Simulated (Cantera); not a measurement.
## Reactions in the system Cl-H-N-Sr

Source: NASA polynomial tables (part measured, part estimated), evaluated in Cantera. Values are per mole of reaction as written; species without (g) are pure solids or liquids, kept so even where they would boil at 1 bar.

3 SrCl2 + 2 NH4Cl ⇌ 8 HCl(g) + N2(g) + 3 Sr

```json
[
 {"T (K)": "300", "ΔH° (kJ)": "2377.1", "ΔS° (J/K)": "1317.0", "ΔG° (kJ)": "1982.0", "log10 K": "-345.09"},
 {"T (K)": "425", "ΔH° (kJ)": "2366.8", "ΔS° (J/K)": "1288.9", "ΔG° (kJ)": "1819.1", "log10 K": "-223.57"},
 {"T (K)": "450", "ΔH° (kJ)": "2364.1", "ΔS° (J/K)": "1282.6", "ΔG° (kJ)": "1786.9", "log10 K": "-207.42"},
 {"T (K)": "475", "ΔH° (kJ)": "2354.2", "ΔS° (J/K)": "1260.9", "ΔG° (kJ)": "1755.2", "log10 K": "-193.01"},
 {"T (K)": "500", "ΔH° (kJ)": "2352.3", "ΔS° (J/K)": "1257.2", "ΔG° (kJ)": "1723.7", "log10 K": "-180.07"},
 {"T (K)": "525", "ΔH° (kJ)": "2350.4", "ΔS° (J/K)": "1253.4", "ΔG° (kJ)": "1692.3", "log10 K": "-168.38"},
 {"T (K)": "550", "ΔH° (kJ)": "2348.3", "ΔS° (J/K)": "1249.5", "ΔG° (kJ)": "1661.1", "log10 K": "-157.75"}
]
```
